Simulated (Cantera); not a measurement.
Feed: 1 mol C2F6, 0.022 mol CH4, at 2225 °C and 0.00950 bar.

Equilibrium computed with Cantera from the NASA thermochemical tables; the gas is ideal and each condensed phase is pure. The feed counts by its element totals alone. Gases not in the tables: C2F6 and larger saturated fluorocarbons. Equilibrium is a limit: real reactors are often held back by kinetics, nucleation or transport.

```
species            before    after
----------------  -------  -------
F                   0.577    0.579
CF2                 0.364    0.367
CF                 0.0187   0.0188
HF                 0.0208   0.0142
CF4                0.0144   0.0146
CF3               0.00564  0.00572
C2F2              3.70e-5  3.73e-5
C                 1.71e-5  1.71e-5
C3                5.08e-5  5.08e-5
C(graphite), mol    0.318    0.300
```
Gas species are given as mole fractions.

Which change was made?
A) C2F6 replaced by CF4
B) CH4 from 0.022 to 0.015 mol
C) temperature from 2225 °C to 3052 °C
D) CH4 from 0.022 to 0.06 mol

B, CH4 from 0.022 to 0.015 mol
